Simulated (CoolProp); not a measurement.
The fluid at 314.55 K and 9.81 MPa (stagnation) flows isentropically through a choked orifice. The same conditions are run with several fluids, on thermodynamics alone (safety and materials aside).

The numbers come from the reference Helmholtz-energy equation of state of each fluid (CF4 (R14): Platzer 1990; nitrogen: Span 2000; C2F6 (R116): Lemmon 2006; CHF3 (R23): Penoncello 2003; R13: Platzer 1990) in CoolProp. The equations of Platzer and Polt are older, rougher fits.

```json
[
 {"fluid": "CF4 (R14)", "throat to inlet pressure ratio": "0.570", "mass flux (kg/(m² s))": "42900", "throat temperature (K)": "284.3"},
 {"fluid": "nitrogen", "throat to inlet pressure ratio": "0.513", "mass flux (kg/(m² s))": "22600", "throat temperature (K)": "258.2"},
 {"fluid": "C2F6 (R116)", "throat to inlet pressure ratio": "0.398", "mass flux (kg/(m² s))": "93000", "throat temperature (K)": "299.2"},
 {"fluid": "CHF3 (R23)", "throat to inlet pressure ratio": "0.474", "mass flux (kg/(m² s))": "80800", "throat temperature (K)": "297.7"},
 {"fluid": "R13", "throat to inlet pressure ratio": "0.358", "mass flux (kg/(m² s))": "98200", "throat temperature (K)": "297.5"}
]
```
